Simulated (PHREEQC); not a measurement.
PHREEQC input (ion-association model, phreeqc.dat):

```
SOLUTION 1
  temp 25
  units mol/kgw
  pH 7 charge
  S(6) 0.23
  N(5) 0.075
  Al 0.025
END
```

Output (species under 1e-08 mol/kgw left out):

```
Initial solution 1.

-----------------------------Solution composition------------------------------

	Elements           Molality       Moles

	Al                2.500e-02   2.500e-02
	N(5)              7.500e-02   7.500e-02
	S(6)              2.300e-01   2.300e-01

----------------------------Description of solution----------------------------

                                       pH  =   0.665      Charge balance
                                       pe  =   4.000
    Specific Conductance (µS/cm,  25°C)  = 85818
                        Density (g/cm³)  =   1.01488
                               Volume (L)  =   1.01281
                        Activity of water  =   0.990
                 Ionic strength (mol/kgw)  =   3.556e-01
                       Mass of water (kg)  =   1.000e+00
                 Total alkalinity (eq/kg)  =  -4.600e-01
                       Temperature (°C)  =  25.00
                  Electrical balance (eq)  =   5.440e-11
 Percent error, 100*(Cat-|An|)/(Cat+|An|)  =   0.00
                               Iterations  =  11
                                  Total H  = 1.114724e+02
                                  Total O  = 5.665122e+01

----------------------------Distribution of species----------------------------

                                               Log       Log       Log    mole V
   Species          Molality    Activity  Molality  Activity     Gamma  cm³/mol

   H+              2.787e-01   2.163e-01    -0.555    -0.665    -0.110      0.00
   H2O             5.551e+01   9.900e-01     1.744    -0.004     0.000     18.07
Al            2.500e-02
   AlSO4+          1.578e-02   1.087e-02    -1.802    -1.964    -0.162     (0)
   Al+3            5.363e-03   5.480e-04    -2.271    -3.261    -0.991    -40.56
   Al(SO4)2-       3.130e-03   2.157e-03    -2.504    -2.666    -0.162     (0)
   AlHSO4+2        7.306e-04   2.086e-04    -3.136    -3.681    -0.544     (0)
   AlOH+2          9.718e-08   2.491e-08    -7.012    -7.604    -0.591    -26.78
N(5)          7.500e-02
   NO3-            7.500e-02   4.825e-02    -1.125    -1.316    -0.192     30.05
S(6)          2.300e-01
   HSO4-           1.805e-01   1.320e-01    -0.743    -0.880    -0.136     40.78
   SO4-2           2.669e-02   6.274e-03    -1.574    -2.202    -0.629     16.64
   AlSO4+          1.578e-02   1.087e-02    -1.802    -1.964    -0.162     (0)
   Al(SO4)2-       3.130e-03   2.157e-03    -2.504    -2.666    -0.162     (0)
   AlHSO4+2        7.306e-04   2.086e-04    -3.136    -3.681    -0.544     (0)

------------------------------Saturation indices-------------------------------

  Phase               SI** log IAP   log K(298 K,   1 atm)

  Al(OH)3(a)      -12.08     -1.28   10.80  Al(OH)3
  Gibbsite         -9.39     -1.28    8.11  Al(OH)3
  H2(g)            -9.38    -12.48   -3.10  H2
  H2O(g)           -1.51     -0.00    1.50  H2O
  O2(g)           -64.54    -67.43   -2.89  O2

**For a gas, SI = log10(fugacity). Fugacity = pressure * phi / 1 atm.
  For ideal gases, phi = 1.
```

This is a speciation only: nothing precipitates in the calculation. Species that the database lacks are ignored. Rows of some solids may be left out of the saturation table. The pe isn't typed and stays at its default of 4, so the indices of metals, sulfur and redox gases mean little. The printed conductance leaves out ions that have no diffusion coefficient in the database.
